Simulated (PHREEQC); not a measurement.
PHREEQC input (ion-association model, phreeqc.dat):

```
SOLUTION 1
  temp 19
  units mol/kgw
  pH 7 charge
  F 0.00141
  Si 3.5e-05
  N(-3) 7e-05
  P 6.4e-05
  Cl 0.002
END
```

Output (species under 1e-10 mol/kgw left out):

```
Initial solution 1.

-----------------------------Solution composition------------------------------

	Elements           Molality       Moles

	Cl                2.000e-03   2.000e-03
	F                 1.410e-03   1.410e-03
	N(-3)             7.000e-05   7.000e-05
	P                 6.400e-05   6.400e-05
	Si                3.500e-05   3.500e-05

----------------------------Description of solution----------------------------

                                       pH  =   2.651      Charge balance
                                       pe  =   4.000
    Specific Conductance (µS/cm,  19°C)  = 835
                        Density (g/cm³)  =   0.99846
                               Volume (L)  =   1.00165
                        Activity of water  =   1.000
                 Ionic strength (mol/kgw)  =   2.422e-03
                       Mass of water (kg)  =   1.000e+00
                 Total alkalinity (eq/kg)  =  -3.404e-03
                       Temperature (°C)  =  19.00
                  Electrical balance (eq)  =  -6.481e-18
 Percent error, 100*(Cat-|An|)/(Cat+|An|)  =  -0.00
                               Iterations  =  11
                                  Total H  = 1.110164e+02
                                  Total O  = 5.550660e+01

----------------------------Distribution of species----------------------------

                                               Log       Log       Log    mole V
   Species          Molality    Activity  Molality  Activity     Gamma  cm³/mol

   H+              2.348e-03   2.234e-03    -2.629    -2.651    -0.022      0.00
   H2O             5.551e+01   9.999e-01     1.744    -0.000     0.000     18.04
Cl            2.000e-03
   Cl-             2.000e-03   1.895e-03    -2.699    -2.722    -0.023     17.88
F             1.410e-03
   HF              1.024e-03   1.025e-03    -2.990    -2.989     0.000     12.20
   F-              3.593e-04   3.404e-04    -3.445    -3.468    -0.024     -1.39
   SiF6-2          3.953e-06   3.199e-06    -5.403    -5.495    -0.092     42.21
   HF2-            1.342e-06   1.272e-06    -5.872    -5.896    -0.023     21.77
N(-3)         7.000e-05
   NH4+            7.000e-05   6.625e-05    -4.155    -4.179    -0.024     17.77
P             6.400e-05
   H2PO4-          4.962e-05   4.707e-05    -4.304    -4.327    -0.023     33.36
   H3PO4           1.438e-05   1.439e-05    -4.842    -4.842     0.000     47.05
   HPO4-2          1.562e-09   1.264e-09    -8.806    -8.898    -0.092      6.94
Si            3.500e-05
   H4SiO4          3.105e-05   3.106e-05    -4.508    -4.508     0.000     52.63
   SiF6-2          3.953e-06   3.199e-06    -5.403    -5.495    -0.092     42.21

------------------------------Saturation indices-------------------------------

  Phase               SI** log IAP   log K(292 K,   1 atm)

  Chalcedony       -0.89     -4.51   -3.62  SiO2
  H2(g)           -13.34    -16.43   -3.09  H2
  H2O(g)           -1.66     -0.00    1.66  H2O
  NH3(g)          -12.88    -10.96    1.92  NH3
  O2(g)           -58.66    -61.51   -2.85  O2
  Quartz           -0.44     -4.51   -4.07  SiO2
  SiO2(a)          -1.75     -4.51   -2.76  SiO2

**For a gas, SI = log10(fugacity). Fugacity = pressure * phi / 1 atm.
  For ideal gases, phi = 1.
```

No solid was allowed to form. Complexes and solids missing from the database can't appear. SiF6-2 is the database's only silicon fluoride. Rows of some solids may be left out of the saturation table. The pe isn't typed and stays at its default of 4, so the indices of metals, sulfur and redox gases mean little.
